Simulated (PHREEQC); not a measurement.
A made-up water analysis in mg/L, 25 °C, pH 4.16, pe 10: Na 70.2; K 11.5; Ca 169; Mg 77.4; Cl 178; S(6) as SO4 617; Fe(3) 0.98; Li 0.439; Ba 2.36; Sr 0.34.

Valence states are taken as typed.

Model: ion-association model, phreeqc.dat, run in PHREEQC.

### Question
The ionic strength comes out as 0.0251 mol/kgw. What activity coefficients do Fe(OH)2+, Li+, Mg+2, Sr+2, NaSO4- get?

### Answer
Fe(OH)2+ 0.86, Li+ 0.87, Mg+2 0.57, Sr+2 0.56, NaSO4- 0.86.

No solid was allowed to form. The solution is supersaturated, for example in Barite, Jarosite-K, so a real one may precipitate; this is no full list.
